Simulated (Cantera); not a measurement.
# Adiabatic ignition

An adiabatic, constant-pressure homogeneous reactor starts with C2H4 : O2 : N2 = 1 : 4.17 : 15.7 (molar parts), equivalence ratio 0.72, at 1275 K and 38000 Pa.

Cantera simulation using GRI-Mech 3.0 (53 species, 325 reactions); the numbers are that mechanism's predictions, not measurements. GRI-Mech 3.0 was tuned for natural gas; its chemistry of ethylene as a main component is partial and can be far from experiment.

| t (s) | T (K) | x C2H4 | x O2 | x H | x HO2 | x HCO |
|---|---|---|---|---|---|---|
| 6.00e-6 | 1275 | 0.0479 | 0.200 | 6.26e-12 | 7.02e-12 | <1e-12 |
| 1.78e-5 | 1275 | 0.0479 | 0.200 | 2.76e-11 | 7.11e-11 | 1.07e-12 |
| 5.25e-5 | 1275 | 0.0479 | 0.200 | 4.04e-10 | 1.84e-9 | 1.55e-11 |
| 0.000155 | 1275 | 0.0479 | 0.200 | 5.01e-7 | 2.50e-6 | 1.92e-8 |
| 0.000460 | 2169 | <1e-12 | 0.0662 | 0.0171 | 3.14e-6 | 2.37e-8 |
| 0.00136 | 2400 | <1e-12 | 0.0638 | 0.00735 | 2.83e-6 | 8.41e-9 |
| 0.00403 | 2540 | <1e-12 | 0.0607 | 0.00348 | 4.31e-6 | 3.88e-9 |
| 0.0119 | 2545 | <1e-12 | 0.0584 | 0.00318 | 4.33e-6 | 3.60e-9 |
| 0.0353 | 2540 | <1e-12 | 0.0562 | 0.00310 | 4.17e-6 | 3.51e-9 |
| 0.104 | 2539 | <1e-12 | 0.0559 | 0.00308 | 4.14e-6 | 3.50e-9 |
| 0.309 | 2539 | <1e-12 | 0.0559 | 0.00308 | 4.14e-6 | 3.50e-9 |
| 0.914 | 2539 | <1e-12 | 0.0559 | 0.00308 | 4.14e-6 | 3.50e-9 |
| 2.70 | 2539 | <1e-12 | 0.0559 | 0.00308 | 4.14e-6 | 3.50e-9 |
| 8.00 | 2539 | <1e-12 | 0.0559 | 0.00308 | 4.14e-6 | 3.50e-9 |
x: mole fraction; the columns are a selection and need not sum to one.

```json
{
 "time_of_steepest_temperature_rise": "0.292 ms",
 "temperature at 8.00 s": "2539 K",
 "equilibrium_temperature": "2539 K",
 "x(C2H4) at 8.00 s": "<1e-12 (gas-phase equilibrium <1e-12)",
 "x(O2) at 8.00 s": "0.0559 (gas-phase equilibrium 0.0559)",
 "x(H) at 8.00 s": "0.00308 (gas-phase equilibrium 0.00308)"
}
```
